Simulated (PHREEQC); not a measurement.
Part of a PHREEQC output (ion-association model, phreeqc.dat) (species under 1e-09 mol/kgw left out):

```
Initial solution 1.

-----------------------------Solution composition------------------------------

	Elements           Molality       Moles

	B                 4.200e-04   4.200e-04
	Cl                3.800e-05   3.800e-05
	Cu(2)             1.400e-01   1.400e-01
	F                 1.680e-03   1.680e-03
	K                 3.800e-05   3.800e-05
	S(6)              1.400e-01   1.400e-01

----------------------------Description of solution----------------------------

                                       pH  =   3.437      Charge balance
                                       pe  =   4.000
    Specific Conductance (µS/cm,  25°C)  = 11104
                        Density (g/cm³)  =   1.01906
                               Volume (L)  =   1.00329
                        Activity of water  =   0.996
                 Ionic strength (mol/kgw)  =   2.779e-01
                       Mass of water (kg)  =   1.000e+00
                 Total alkalinity (eq/kg)  =  -1.680e-03
                       Temperature (°C)  =  25.00
                  Electrical balance (eq)  =  -6.135e-10
 Percent error, 100*(Cat-|An|)/(Cat+|An|)  =  -0.00
                               Iterations  =   9
                                  Total H  = 1.110154e+02
                                  Total O  = 5.606747e+01

----------------------------Distribution of species----------------------------

                                               Log       Log       Log    mole V
   Species          Molality    Activity  Molality  Activity     Gamma  cm³/mol

   H+              4.662e-04   3.660e-04    -3.331    -3.437    -0.105      0.00
   H2O             5.551e+01   9.964e-01     1.744    -0.002     0.000     18.07
B             4.200e-04
   H3BO3           4.134e-04   4.408e-04    -3.384    -3.356     0.028     39.23
   BF2(OH)2-       4.164e-06   3.062e-06    -5.381    -5.514    -0.134     (0)
   BF3OH-          1.117e-06   8.210e-07    -5.952    -6.086    -0.134     (0)
   BF4-            1.112e-06   8.180e-07    -5.954    -6.087    -0.134     (0)
   BF(OH)3-        1.589e-07   1.168e-07    -6.799    -6.932    -0.134     (0)
Cl            3.800e-05
   Cl-             3.601e-05   2.489e-05    -4.444    -4.604    -0.160     18.53
   CuCl+           1.990e-06   1.380e-06    -5.701    -5.860    -0.159      1.27
Cu(2)         1.400e-01
   CuSO4           7.026e-02   7.490e-02    -1.153    -1.126     0.028     13.09
   Cu+2            6.940e-02   2.060e-02    -1.159    -1.686    -0.527    -25.65
   CuF+            3.395e-04   2.496e-04    -3.469    -3.603    -0.134     (0)
   CuCl+           1.990e-06   1.380e-06    -5.701    -5.860    -0.159      1.27
   CuOH+           8.085e-07   5.608e-07    -6.092    -6.251    -0.159     (0)
   Cu2(OH)2+2      4.709e-07   1.376e-07    -6.327    -6.861    -0.534     (0)
   Cu(OH)2         2.992e-09   3.190e-09    -8.524    -8.496     0.028     (0)
F             1.680e-03
   F-              9.789e-04   6.658e-04    -3.009    -3.177    -0.167     -0.85
   HF              3.428e-04   3.655e-04    -3.465    -3.437     0.028     12.50
   CuF+            3.395e-04   2.496e-04    -3.469    -3.603    -0.134     (0)
   BF2(OH)2-       4.164e-06   3.062e-06    -5.381    -5.514    -0.134     (0)
   HF2-            1.270e-06   9.336e-07    -5.896    -6.030    -0.134     22.53
   BF3OH-          1.117e-06   8.210e-07    -5.952    -6.086    -0.134     (0)
   BF4-            1.112e-06   8.180e-07    -5.954    -6.087    -0.134     (0)
   BF(OH)3-        1.589e-07   1.168e-07    -6.799    -6.932    -0.134     (0)
K             3.800e-05
   K+              3.398e-05   2.333e-05    -4.469    -4.632    -0.163      9.41
   KSO4-           4.020e-06   2.919e-06    -5.396    -5.535    -0.139     34.57
S(6)          1.400e-01
   CuSO4           7.026e-02   7.490e-02    -1.153    -1.126     0.028     13.09
   SO4-2           6.888e-02   1.781e-02    -1.162    -1.749    -0.588     16.38
   HSO4-           8.617e-04   6.336e-04    -3.065    -3.198    -0.134     40.72
   KSO4-           4.020e-06   2.919e-06    -5.396    -5.535    -0.139     34.57

------------------------------Saturation indices-------------------------------

  Phase               SI** log IAP   log K(298 K,   1 atm)

  H2(g)           -14.92    -18.02   -3.10  H2
  H2O(g)           -1.50     -0.00    1.50  H2O
  O2(g)           -53.44    -56.34   -2.89  O2
  Sylvite         -10.14     -9.24    0.90  KCl

**For a gas, SI = log10(fugacity). Fugacity = pressure * phi / 1 atm.
  For ideal gases, phi = 1.
```

### Question
What share of the Cu does its main species hold, and what mean charge does dissolved Cu carry?

### Answer
CuSO4 holds 50 % of the Cu; over all its species the charge per Cu is 0.99.

Precipitation was switched off in this run. Complexes and solids missing from the database can't appear. Real BF4- forms and hydrolyses slowly; the run takes it at equilibrium. Rows of some solids may be left out of the saturation table. The pe isn't typed and stays at its default of 4, so the indices of metals, sulfur and redox gases mean little.
